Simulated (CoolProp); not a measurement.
The fluid at 459.88 K and 0.075 MPa expands adiabatically to 0.0106 MPa with isentropic efficiency 0.7. The same conditions are run with several fluids, on thermodynamics alone (safety and materials aside).

Model: reference Helmholtz-energy equation of state of each fluid (octamethylcyclotetrasiloxane (D4): Thol 2015; diethyl ether: Thol 2014; dimethyl ether: Wu 2011; R407C: Lemmon 2003; trans-2-butene: Lemmon 2005), in CoolProp. Blends and air are pseudo-pure fits.

Problem. Rank octamethylcyclotetrasiloxane (D4), diethyl ether, dimethyl ether, R407C, trans-2-butene by work (kJ/kg), highest first.

Solution. dimethyl ether (103), trans-2-butene (86.9), diethyl ether (66.8), R407C (55.4), octamethylcyclotetrasiloxane (D4) (17.0)

```json
[
 {"fluid": "octamethylcyclotetrasiloxane (D4)", "final temperature (K)": "448.6", "final density (kg/m³)": "0.849"},
 {"fluid": "diethyl ether", "final temperature (K)": "427.3", "final density (kg/m³)": "0.221"},
 {"fluid": "dimethyl ether", "final temperature (K)": "403.0", "final density (kg/m³)": "0.146"},
 {"fluid": "R407C", "final temperature (K)": "405.9", "final density (kg/m³)": "0.271"},
 {"fluid": "trans-2-butene", "final temperature (K)": "417.6", "final density (kg/m³)": "0.171"}
]
```
